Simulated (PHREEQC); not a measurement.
Part of a PHREEQC output (Pitzer model, pitzer.dat) (species under 1e-09 mol/kgw left out):

```
Initial solution 1.

-----------------------------Solution composition------------------------------

	Elements           Molality       Moles

	Cl                1.820e-01   1.820e-01
	Mg                6.410e-01   6.410e-01
	S(6)              1.000e+00   1.000e+00

----------------------------Description of solution----------------------------

                                       pH  =   0.689      Charge balance
                                       pe  =   4.000
    Specific Conductance (µS/cm,  63°C)  = 178262
                        Density (g/cm³)  =   1.07058
                               Volume (L)  =   1.04523
                        Activity of water  =   0.968
                 Ionic strength (mol/kgw)  =   2.516e+00
                       Mass of water (kg)  =   1.000e+00
                 Total alkalinity (eq/kg)  =  -9.000e-01
                       Temperature (°C)  =  63.00
                  Electrical balance (eq)  =   1.502e-12
 Percent error, 100*(Cat-|An|)/(Cat+|An|)  =   0.00
                               Iterations  =  21
                         Gamma iterations  =   5
                      Osmotic coefficient  =   0.88348
                         Density of water  =   0.98162
                                  Total H  = 1.119124e+02
                                  Total O  = 5.950622e+01

----------------------------Distribution of species----------------------------

                                                    MacInnes  MacInnes
                                MacInnes       Log       Log       Log    mole V
   Species          Molality    Activity  Molality  Activity     Gamma  cm³/mol

   H+              2.464e-01   2.046e-01    -0.608    -0.689    -0.081      0.00
   H2O             5.551e+01   9.676e-01     1.744    -0.014     0.000     18.35
Cl            1.820e-01
   Cl-             1.820e-01   1.053e-01    -0.740    -0.978    -0.238     19.72
Mg            6.410e-01
   Mg+2            6.410e-01   1.307e-01    -0.193    -0.884    -0.691    -20.40
S(6)          1.000e+00
   HSO4-           6.536e-01   4.493e-01    -0.185    -0.347    -0.163     43.09
   SO4-2           3.464e-01   7.533e-03    -0.460    -2.123    -1.663     22.61

------------------------------Saturation indices-------------------------------

  Phase               SI** log IAP   log K(336 K,   1 atm)

  Bischofite       -7.05     -2.92    4.13  MgCl2:6H2O
  Brucite         -14.95    -25.43  -10.48  Mg(OH)2
  Epsomite         -1.47     -3.11   -1.63  MgSO4:7H2O
  H2O(g)           -0.66     -0.01    0.65  H2O
  Hexahydrite      -1.42     -3.09   -1.67  MgSO4:6H2O
  Kieserite        -1.95     -3.02   -1.07  MgSO4:H2O
  Leonhardite      -2.18     -3.06   -0.89  MgSO4:4H2O
  MgCl2_2H2O      -14.62     -2.87   11.75  MgCl2:2H2O
  MgCl2_4H2O       -9.11     -2.90    6.21  MgCl2:4H2O
  Pentahydrite     -1.79     -3.08   -1.28  MgSO4:5H2O

**For a gas, SI = log10(fugacity). Fugacity = pressure * phi / 1 atm.
  For ideal gases, phi = 1.
```

Problem. What share of the S does its main species hold, and what mean charge does dissolved S carry?

Solution. HSO4- holds 65 % of the S; over all its species the charge per S is -1.35.

This is a speciation only: nothing precipitates in the calculation. In brines, pH and single-ion activities rest on the MacInnes convention. Constants without temperature data keep their 25 °C values here. Rows of some solids may be left out of the saturation table. The pe isn't typed and stays at its default of 4, so the indices of metals, sulfur and redox gases mean little. Solids whose constants lack an enthalpy keep their 25 °C log K in the table.
